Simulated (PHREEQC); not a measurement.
0.029 g of hydrous ferric oxide (600 m²/g; 0.2 weak and 0.005 strong sites per Fe, Dzombak-Morel constants, diffuse double layer) in 1 kg of water with 0.05 mol/kgw of an inert sodium salt and 4.8e-05 mol BaCl2 and 4.4e-06 mol CuSO4, at 25 °C; the pH is set by adding NaOH or the inert anion's acid. Oxygen alone is held at its pressure in air (log pO2 = -0.68). CO2 from the air is kept out. Nothing may precipitate in this run.

Computed with PHREEQC (ion-association model, wateq4f.dat).

**Question.** Predict S sorbed (%), Cu sorbed (%) at pH = 4, 6.25, 6.62, 7, 9.25.

**Answer.** 
| pH | S sorbed (%) | Cu sorbed (%) |
|---|---|---|
| 4 | 93.3 | 0.3 |
| 6.25 | 13.8 | 87.1 |
| 6.62 | 5.1 | 96.0 |
| 7 | 1.5 | 98.4 |
| 9.25 | 0.0 | 96.5 |

Complexes and solids missing from the database can't appear. The database's constant for dissolved Cu(OH)2 is higher than later reviews accept.
